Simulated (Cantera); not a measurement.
Standard-state values (1 bar) from the NASA 1993 polynomials, evaluated with Cantera. Values are per mole of reaction as written; species without (g) are pure solids or liquids, kept so even where they would boil at 1 bar. NbO: taken at fixed stoichiometry.

NbO2 + 2 N(g) = NbO + N2O(g)

```tsv
T (K)	ΔH° (kJ)	ΔS° (J/K)	ΔG° (kJ)	log10 K	condensed phases
300	-488.5	-95.2	-459.9	80.08	NbO2(s), NbO(s)
2400	-526.1	-134.7	-202.7	4.41	NbO2(l), NbO(l)
2450	-526.6	-134.9	-196.0	4.18	NbO2(l), NbO(l)
2500	-527.1	-135.2	-189.2	3.95	NbO2(l), NbO(l)
2550	?	?	?	?	NbO2(l), NbO(l)
2600	-528.1	-135.6	-175.7	3.53	NbO2(l), NbO(l)
2650	?	?	?	?	NbO2(l), NbO(l)
2700	-529.2	-135.9	-162.1	3.14	NbO2(l), NbO(l)
```

Problem. What belongs in the gaps?

Solution. 
- 2550, ΔH° (kJ): -527.6
- 2550, ΔS° (J/K): -135.4
- 2550, ΔG° (kJ): -182.5
- 2550, log10 K: 3.74
- 2650, ΔH° (kJ): -528.7
- 2650, ΔS° (J/K): -135.8
- 2650, ΔG° (kJ): -168.9
- 2650, log10 K: 3.33
